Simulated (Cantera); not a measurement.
An adiabatic, constant-pressure homogeneous reactor starts with CH4 : H2 : O2 : N2 : H2O = 1 : 0.04 : 1.06 : 4 : 0.032 (molar parts), at 1498 K and 3.95 atm.

Detailed kinetics in Cantera: GRI-Mech 3.0 (53 species, 325 reactions).

One state of this run: T (K) = 2579; x CH4 = 9.94e-11; x H2 = 0.146; x O2 = 1.79e-5; x HCO = 4.20e-7; x H2O2 = 9.97e-9; x CH2O = 2.85e-8. x: mole fraction; the columns are a selection and need not sum to one.

Task: Which value of t (s) does it belong to?
(A) 5.91e-5
(B) 0.451
(C) 0.000262
(D) 1.33e-5

Result: B, 0.451
